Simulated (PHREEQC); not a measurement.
Part of a PHREEQC output (ion-association model, wateq4f.dat) (species under 1e-09 mol/kgw left out):

```
Initial solution 1.

-----------------------------Solution composition------------------------------

	Elements           Molality       Moles

	F                 1.996e-02   1.996e-02
	K                 5.800e-03   5.800e-03
	N(-3)             7.200e-04   7.200e-04
	Si                3.600e-04   3.600e-04

----------------------------Description of solution----------------------------

                                       pH  =   2.961      Charge balance
                                       pe  =   4.000
                        Activity of water  =   1.000
                 Ionic strength (mol/kgw)  =   8.070e-03
                       Mass of water (kg)  =   1.000e+00
                 Total alkalinity (eq/kg)  =  -1.344e-02
                       Temperature (°C)  =  25.00
                  Electrical balance (eq)  =  -8.565e-18
 Percent error, 100*(Cat-|An|)/(Cat+|An|)  =  -0.00
                               Iterations  =  10
                                  Total H  = 1.110273e+02
                                  Total O  = 5.550622e+01

----------------------------Distribution of species----------------------------

                                               Log       Log       Log    mole V
   Species          Molality    Activity  Molality  Activity     Gamma  cm³/mol

   H+              1.190e-03   1.095e-03    -2.924    -2.961    -0.036      0.00
   H2O             5.551e+01   9.996e-01     1.744    -0.000     0.000     18.07
F             1.996e-02
   HF              1.003e-02   1.004e-02    -1.999    -1.998     0.001     (0)
   F-              6.731e-03   6.117e-03    -2.172    -2.213    -0.042     (0)
   SiF6-2          3.600e-04   2.492e-04    -3.444    -3.603    -0.160     (0)
   H2F2            2.624e-04   2.629e-04    -3.581    -3.580     0.001     (0)
   HF2-            2.594e-04   2.357e-04    -3.586    -3.628    -0.042     (0)
K             5.800e-03
   K+              5.800e-03   5.273e-03    -2.237    -2.278    -0.041     (0)
N(-3)         7.200e-04
   NH4+            7.200e-04   6.554e-04    -3.143    -3.183    -0.041     (0)
Si            3.600e-04
   SiF6-2          3.600e-04   2.492e-04    -3.444    -3.603    -0.160     (0)
   H4SiO4          2.179e-09   2.184e-09    -8.662    -8.661     0.001     (0)

------------------------------Saturation indices-------------------------------

  Phase               SI** log IAP   log K(298 K,   1 atm)

  Chalcedony       -5.11     -8.66   -3.55  SiO2
  Cristobalite     -5.07     -8.66   -3.59  SiO2
  H2(g)           -13.92    -17.07   -3.15  H2
  H2O(g)           -1.51     -0.00    1.51  H2O
  NH3(g)          -11.24     -9.47    1.77  NH3
  O2(g)           -55.35    -58.24   -2.89  O2
  Quartz           -4.68     -8.66   -3.98  SiO2
  Silicagel        -5.64     -8.66   -3.02  SiO2
  SiO2(a)          -5.95     -8.66   -2.71  SiO2

**For a gas, SI = log10(fugacity). Fugacity = pressure * phi / 1 atm.
  For ideal gases, phi = 1.
```

Problem. What share of the F does its main species hold, and what mean charge does dissolved F carry?

Solution. HF holds 50 % of the F; over all its species the charge per F is -0.39.

No solid was allowed to form. SiF6-2 is the database's only silicon fluoride. Rows of some solids may be left out of the saturation table. The pe isn't typed and stays at its default of 4, so the indices of metals, sulfur and redox gases mean little.
